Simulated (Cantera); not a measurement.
A closed system holds: 1 mol SiO2, 2.3 mol MgO, 12 mol H2.

Equilibrium computed with Cantera from the NASA thermochemical tables; the gas is ideal and each condensed phase is pure. Candidate condensed phases: H2O, Mg, MgO, Mg(OH)2, MgSiO3, Mg2SiO4, Si, SiO2; 24 gas species. Mutual solubility and eutectic melting of coexisting phases are not modelled. Condensed phases not in the tables: alloys, solid solutions and most ternary compounds. The numbers say what is thermodynamically allowed, not how fast it happens.

Stable condensed phases, one row left out:

```
T in K \ P in Pa
              10      68     460    3200   22000  150000 1000000
   2550        A       A       A       A       B       B       C
   2500        A       A       A       A       B       C       C
   2400        A       A       A       B       B       C       C
   2350        A       A       A       B       B       C       C
   2300        A       A       A       B       C       C       C
   2250        A       A       A       B       C       C       C
   2200        A       A       B       B       C       C       C
   2150        A       A       B       B       C       C       C
   2100        A       A       B       B       C       C       C
   2050        A       B       B       C       C       C       C
```

A: gas only; B: Mg2SiO4; C: MgO + Mg2SiO4.

### Question
Give the row for 2450 K.

### Answer
10: gas only; 68: gas only; 460: gas only; 3200: gas only; 22000: Mg2SiO4; 150000: MgO + Mg2SiO4; 1000000: MgO + Mg2SiO4.
